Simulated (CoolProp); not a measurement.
The fluid at 298.15 K and 0.414 MPa flows at 1.2 m/s in a round tube of 12.7 mm bore and 1.5 µm roughness, fully developed (64/Re and Nu = 3.66 if laminar; Colebrook and Gnielinski if turbulent). The same conditions are run with several fluids, on thermodynamics alone (safety and materials aside).

Model: reference Helmholtz-energy equation of state of each fluid (R134a: Tillner-Roth 1994; sulfur hexafluoride: Guder 2009; CHF3 (R23): Penoncello 2003; R407C: Lemmon 2003; R410A: Lemmon 2003), in CoolProp. Blends and air are pseudo-pure fits.

**Question.** Rank R134a, sulfur hexafluoride, CHF3 (R23), R407C, R410A by Reynolds number, highest first.

**Answer.** sulfur hexafluoride (25500), R134a (24300), R407C (19200), R410A (15100), CHF3 (R23) (12300)

| fluid | Darcy friction factor | pressure drop (Pa/m) | heat-transfer coefficient (W/(m² K)) | mass flow (kg/h) |
|---|---|---|---|---|
| R134a | 0.0250 | 26.5 | 68.9 | 10.2 |
| sulfur hexafluoride | 0.0247 | 35.8 | 69.3 | 14.0 |
| CHF3 (R23) | 0.0294 | 20.2 | 41.6 | 6.61 |
| R407C | 0.0264 | 23.1 | 57.7 | 8.46 |
| R410A | 0.0280 | 20.4 | 48.5 | 7.02 |

Transport values come from each fluid's own correlations; those of R134a are estimates that may be off by 10 % or more.
